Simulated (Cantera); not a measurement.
Feed: 1 mol C, 0.92 mol NH3, held at 2875 K and 1330 Pa.

Method: chemical equilibrium by Gibbs-energy minimisation in Cantera with the NASA 1993 tables (ideal gas, pure condensed phases). Candidate condensed phases: C, C6H6, C7H8, C8H18; 92 gas species. The numbers say what is thermodynamically allowed, not how fast it happens.

Base state: H 0.486, H2 0.282, N2 0.163, HCN 0.0343, C2H2 (acetylene) 0.0120, HNC 0.00583, C3 0.00581, CN 0.00539 (mole fractions); condensed: C(graphite).

What changes in the equilibrium state with this change: 0.0054 mol H2O added?


| species | before | after |
|---|---|---|
| H | 0.486 | 0.486 |
| H2 | 0.282 | 0.281 |
| N2 | 0.163 | 0.162 |
| CO | 0 | 0.00217 |
| HCN | 0.0343 | 0.0341 |
| C2H2 (acetylene) | 0.0120 | 0.0120 |
| C2N2 | 8.96e-5 | 8.91e-5 |
| HNC | 0.00583 | 0.00581 |
| CN | 0.00539 | 0.00538 |
| N | 2.10e-5 | 2.10e-5 |
| CH2 | 1.05e-5 | 1.05e-5 |
| C(graphite), mol | 0.761 | 0.755 |
Further candidate phases: H2O.

What changes in the equilibrium state with this change: temperature from 2875 K to 1975 K?


```tsv
species	before	after
H2	0.282	0.738
N2	0.163	0.246
H	0.486	0.0102
C2H2 (acetylene)	0.0120	0.000479
HCN	0.0343	0.00568
C3	0.00581	1.11e-9
C	0.00110	1.32e-9
C(graphite), mol	0.761	0.987
```
